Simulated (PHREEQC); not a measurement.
Part of a PHREEQC output (ion-association model, phreeqc.dat) (species under 1e-09 mol/kgw left out):

```
Initial solution 1.

-----------------------------Solution composition------------------------------

	Elements           Molality       Moles

	Cl                1.400e-01   1.400e-01
	Cu(2)             8.100e-04   8.100e-04
	S(6)              8.100e-04   8.100e-04

----------------------------Description of solution----------------------------

                                       pH  =   0.946      Charge balance
                                       pe  =   4.000
    Specific Conductance (µS/cm,  20°C)  = 43007
                        Density (g/cm³)  =   1.00087
                               Volume (L)  =   1.00436
                        Activity of water  =   0.995
                 Ionic strength (mol/kgw)  =   1.418e-01
                       Mass of water (kg)  =   1.000e+00
                 Total alkalinity (eq/kg)  =  -1.400e-01
                       Temperature (°C)  =  20.00
                  Electrical balance (eq)  =  -2.266e-17
 Percent error, 100*(Cat-|An|)/(Cat+|An|)  =  -0.00
                               Iterations  =  10
                                  Total H  = 1.111524e+02
                                  Total O  = 5.550946e+01

----------------------------Distribution of species----------------------------

                                               Log       Log       Log    mole V
   Species          Molality    Activity  Molality  Activity     Gamma  cm³/mol

   H+              1.393e-01   1.132e-01    -0.856    -0.946    -0.090      0.00
   H2O             5.551e+01   9.952e-01     1.744    -0.002     0.000     18.05
Cl            1.400e-01
   Cl-             1.399e-01   1.039e-01    -0.854    -0.983    -0.129     18.21
   CuCl+           7.761e-05   5.786e-05    -4.110    -4.238    -0.127      2.40
   CuCl2           2.959e-06   3.057e-06    -5.529    -5.515     0.014     24.79
   CuCl3-          1.382e-09   1.030e-09    -8.860    -8.987    -0.127     (0)
Cu(2)         8.100e-04
   Cu+2            7.269e-04   2.653e-04    -3.139    -3.576    -0.438    -25.85
   CuCl+           7.761e-05   5.786e-05    -4.110    -4.238    -0.127      2.40
   CuCl2           2.959e-06   3.057e-06    -5.529    -5.515     0.014     24.79
   CuSO4           2.564e-06   2.649e-06    -5.591    -5.577     0.014     12.42
   CuCl3-          1.382e-09   1.030e-09    -8.860    -8.987    -0.127     (0)
S(6)          8.100e-04
   HSO4-           6.556e-04   5.010e-04    -3.183    -3.300    -0.117     40.21
   SO4-2           1.518e-04   5.065e-05    -3.819    -4.295    -0.477     15.04
   CuSO4           2.564e-06   2.649e-06    -5.591    -5.577     0.014     12.42

------------------------------Saturation indices-------------------------------

  Phase               SI** log IAP   log K(293 K,   1 atm)

  H2(g)            -9.93    -13.02   -3.09  H2
  H2O(g)           -1.64     -0.00    1.63  H2O
  O2(g)           -65.13    -67.98   -2.85  O2

**For a gas, SI = log10(fugacity). Fugacity = pressure * phi / 1 atm.
  For ideal gases, phi = 1.
```

**Question.** What share of the Cu does its main species hold, and what mean charge does dissolved Cu carry?

**Answer.** Cu+2 holds 90 % of the Cu; over all its species the charge per Cu is 1.89.

This is a speciation only: nothing precipitates in the calculation. Rows of some solids may be left out of the saturation table. The pe isn't typed and stays at its default of 4, so the indices of metals, sulfur and redox gases mean little.
